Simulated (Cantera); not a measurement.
Input: 1 mol Fe3O4, a varied amount of Cl2, 0.56 mol N2, equilibrated at 30000 Pa.

Method: chemical equilibrium by Gibbs-energy minimisation in Cantera with the NASA 1993 tables (ideal gas, pure condensed phases). Candidate condensed phases: Fe, FeCl2, FeCl3, FeO, Fe2O3, Fe3O4; 19 gas species. Mutual solubility and eutectic melting of coexisting phases are not modelled. Rates play no part.

Stable condensed phases, one row left out:

```
T in K \ n(Cl2) in mol
         0.17 0.25 0.32  0.4 0.48 0.56 0.63 0.71 0.79 0.87 0.94    1
   1400     A    A    A    B    B    B    B    B    B    B    B    B
   1350     A    A    A    B    B    B    B    B    B    B    B    B
   1300     A    A    A    B    B    B    B    B    B    B    B    B
   1200     A    A    A    A    B    B    B    B    B    B    B    B
   1150     A    A    A    A    B    B    B    B    B    B    B    B
   1100     A    A    A    A    B    B    B    B    B    B    B    B
   1050     A    A    A    A    B    B    B    B    B    B    B    B
   1000     C    C    C    D    B    B    B    B    B    B    B    B
```

A: Fe2O3 + Fe3O4; B: Fe2O3; C: FeCl2 + Fe2O3 + Fe3O4; D: FeCl2 + Fe2O3.

**Question.** Give the row for 1250 K.

**Answer.** 0.17: Fe2O3 + Fe3O4; 0.25: Fe2O3 + Fe3O4; 0.32: Fe2O3 + Fe3O4; 0.4: Fe2O3; 0.48: Fe2O3; 0.56: Fe2O3; 0.63: Fe2O3; 0.71: Fe2O3; 0.79: Fe2O3; 0.87: Fe2O3; 0.94: Fe2O3; 1: Fe2O3.
